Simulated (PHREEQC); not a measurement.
PHREEQC input (ion-association model, phreeqc.dat):

```
SOLUTION 1
  temp 20
  units mol/kgw
  pH 7 charge
  Br 0.021
  Cl 0.0059
  Na 0.0029
  Cu(2) 0.0015
END
```

Output:

```
Initial solution 1.

-----------------------------Solution composition------------------------------

	Elements           Molality       Moles

	Br                2.100e-02   2.100e-02
	Cl                5.900e-03   5.900e-03
	Cu(2)             1.500e-03   1.500e-03
	Na                2.900e-03   2.900e-03

----------------------------Description of solution----------------------------

                                       pH  =   1.735      Charge balance
                                       pe  =   4.000
    Specific Conductance (µS/cm,  20°C)  = 7700
                        Density (g/cm³)  =   0.99970
                               Volume (L)  =   1.00238
                        Activity of water  =   0.999
                 Ionic strength (mol/kgw)  =   2.838e-02
                       Mass of water (kg)  =   1.000e+00
                 Total alkalinity (eq/kg)  =  -2.100e-02
                       Temperature (°C)  =  20.00
                  Electrical balance (eq)  =   1.579e-12
 Percent error, 100*(Cat-|An|)/(Cat+|An|)  =   0.00
                               Iterations  =   9
                                  Total H  = 1.110334e+02
                                  Total O  = 5.550622e+01

----------------------------Distribution of species----------------------------

                                               Log       Log       Log    mole V
   Species          Molality    Activity  Molality  Activity     Gamma  cm³/mol

   H+              2.100e-02   1.842e-02    -1.678    -1.735    -0.057      0.00
   OH-             4.377e-13   3.713e-13   -12.359   -12.430    -0.071     -4.18
   H2O             5.551e+01   9.991e-01     1.744    -0.000     0.000     18.05
Br            2.100e-02
   Br-             2.100e-02   1.775e-02    -1.678    -1.751    -0.073     24.43
Cl            5.900e-03
   Cl-             5.890e-03   5.007e-03    -2.230    -2.300    -0.070     18.03
   CuCl+           1.019e-05   8.681e-06    -4.992    -5.061    -0.070      2.15
   CuCl2           2.195e-08   2.210e-08    -7.659    -7.656     0.003     24.79
   CuCl3-          4.213e-13   3.587e-13   -12.375   -12.445    -0.070     (0)
   CuCl4-2         1.480e-17   8.003e-18   -16.830   -17.097    -0.267     (0)
Cu(2)         1.500e-03
   Cu+2            1.490e-03   8.263e-04    -2.827    -3.083    -0.256    -26.21
   CuCl+           1.019e-05   8.681e-06    -4.992    -5.061    -0.070      2.15
   CuCl2           2.195e-08   2.210e-08    -7.659    -7.656     0.003     24.79
   CuOH+           5.263e-10   4.482e-10    -9.279    -9.349    -0.070     (0)
   CuCl3-          4.213e-13   3.587e-13   -12.375   -12.445    -0.070     (0)
   Cu2(OH)2+2      9.979e-14   5.305e-14   -13.001   -13.275    -0.274     (0)
   Cu(OH)2         5.046e-14   5.079e-14   -13.297   -13.294     0.003     (0)
   CuCl4-2         1.480e-17   8.003e-18   -16.830   -17.097    -0.267     (0)
   Cu(OH)3-        1.944e-25   1.660e-25   -24.711   -24.780    -0.069     (0)
   Cu(OH)4-2       3.379e-36   1.796e-36   -35.471   -35.746    -0.274     (0)
H(0)          5.021e-15
   H2              2.510e-15   2.527e-15   -14.600   -14.597     0.003     28.61
Na            2.900e-03
   Na+             2.900e-03   2.484e-03    -2.538    -2.605    -0.067     -1.56
   NaOH            9.164e-26   9.224e-26   -25.038   -25.035     0.003     (0)
O(0)          0.000e+00
   O2              0.000e+00   0.000e+00   -64.830   -64.827     0.003     29.98

------------------------------Saturation indices-------------------------------

  Phase               SI** log IAP   log K(293 K,   1 atm)

  H2(g)           -11.51    -14.60   -3.09  H2
  H2O(g)           -1.63     -0.00    1.63  H2O
  Halite           -6.47     -4.91    1.57  NaCl
  O2(g)           -61.97    -64.83   -2.85  O2

**For a gas, SI = log10(fugacity). Fugacity = pressure * phi / 1 atm.
  For ideal gases, phi = 1.
```

Precipitation was switched off in this run. Complexes and solids missing from the database can't appear. Rows of some solids may be left out of the saturation table. The pe isn't typed and stays at its default of 4, so the indices of metals, sulfur and redox gases mean little.
